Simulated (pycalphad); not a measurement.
# Effect of Al content in Si-Al

All values are pycalphad results on the COST 507 light-alloy database (1999) (1 atm), not direct measurements. These are 1990s assessments: newer ones move some temperatures and phases. Phase fractions are per mole of atoms.

```tsv
alloy	liquidus (°C)	first solid	solidus (°C)	phases at 677 °C
Si-18.72Al (at.%)	1316	diamond (Si)	577	diamond (Si) 0.77, liquid 0.23
Si-37.45Al (at.%)	1181	diamond (Si)	577	diamond (Si) 0.54, liquid 0.46
Si-74.9Al (at.%)	768	diamond (Si)	577	liquid 0.92, diamond (Si) 0.08
```
